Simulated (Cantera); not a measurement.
Source: NASA polynomial tables (part measured, part estimated), evaluated in Cantera. Values are per mole of reaction as written; species without (g) are pure solids or liquids, kept so even where they would boil at 1 bar.

Ti + Cl2(g) = TiCl2

```csv
T (K),ΔH° (kJ),ΔS° (J/K),ΔG° (kJ),log10 K
825,?,?,?,?
850,-508.2,-153.1,-378.1,23.23
875,?,?,?,?
900,?,?,?,?
925,?,?,?,?
950,-506.7,-151.4,-362.9,19.95
975,-506.3,-151.0,-359.1,19.24
```

Question: Some entries are withheld; supply them.

Answer: 
- 825, ΔH° (kJ): -508.6
- 825, ΔS° (J/K): -153.6
- 825, ΔG° (kJ): -381.9
- 825, log10 K: 24.18
- 875, ΔH° (kJ): -507.9
- 875, ΔS° (J/K): -152.7
- 875, ΔG° (kJ): -374.3
- 875, log10 K: 22.34
- 900, ΔH° (kJ): -507.5
- 900, ΔS° (J/K): -152.2
- 900, ΔG° (kJ): -370.4
- 900, log10 K: 21.50
- 925, ΔH° (kJ): -507.1
- 925, ΔS° (J/K): -151.8
- 925, ΔG° (kJ): -366.6
- 925, log10 K: 20.70
